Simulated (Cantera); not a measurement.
Feed: 1 mol FeS, 6.5 mol O2, 0.096 mol H2O, 0.18 mol SO3.

Cantera equilibrium calculation (NASA polynomials, part measured and part estimated; ideal gas, pure solids and liquids). Candidate condensed phases: Fe, FeO, Fe(OH)2, Fe(OH)3, FeS, FeSO4, FeS2, Fe2O3, Fe2(SO4)3, Fe3O4, H2O, H2SO4, S; 22 gas species. Mutual solubility and eutectic melting of coexisting phases are not modelled. Equilibrium is a limit: real reactors are often held back by kinetics, nucleation or transport.

Task: What condenses at these points (T in K, P in Pa): (1025, 120000); (1825, 6700); (1325, 1000); (1425, 6700); (1425, 17000); (925, 45000)?

Result: 
| T (K) | P in Pa | condensed phases | Fe condensed (%) |
|---|---|---|---|
| 1025 | 120000 | Fe2O3 | 100.0 |
| 1825 | 6700 | Fe3O4 | 100.0 |
| 1325 | 1000 | Fe2O3 | 100.0 |
| 1425 | 6700 | Fe2O3 | 100.0 |
| 1425 | 17000 | Fe2O3 | 100.0 |
| 925 | 45000 | Fe2O3 + Fe2(SO4)3 | 100.0 |
